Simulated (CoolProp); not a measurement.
The fluid at 298.15 K and 3.21 MPa flows at 5.1 m/s in a round tube of 2 mm bore and 0.25 µm roughness, fully developed (64/Re and Nu = 3.66 if laminar; Colebrook and Gnielinski if turbulent). The same conditions are run with several fluids, on thermodynamics alone (safety and materials aside).

Computed with CoolProp (reference Helmholtz-energy equation of state of each fluid (CH2F2 (R32): Tillner-Roth 1997; R245fa: Akasaka 2015; R125: Lemmon 2005; R1234yf: Lemmon 2022; n-nonane: Lemmon 2006)).

| fluid | Reynolds number | Darcy friction factor | pressure drop (Pa/m) | heat-transfer coefficient (W/(m² K)) | mass flow (kg/h) |
|---|---|---|---|---|---|
| CH2F2 (R32) | 86000 | 0.0192 | 121000 | 18000 | 56.0 |
| R245fa | 33400 | 0.0233 | 204000 | 10100 | 77.7 |
| R125 | 82000 | 0.0193 | 153000 | 11300 | 70.1 |
| R1234yf | 72900 | 0.0198 | 143000 | 10800 | 64.0 |
| n-nonane | 10800 | 0.0305 | 142000 | 6560 | 41.3 |

Transport values come from each fluid's own correlations; those of CH2F2 (R32), R245fa, R1234yf are estimates that may be off by 10 % or more.
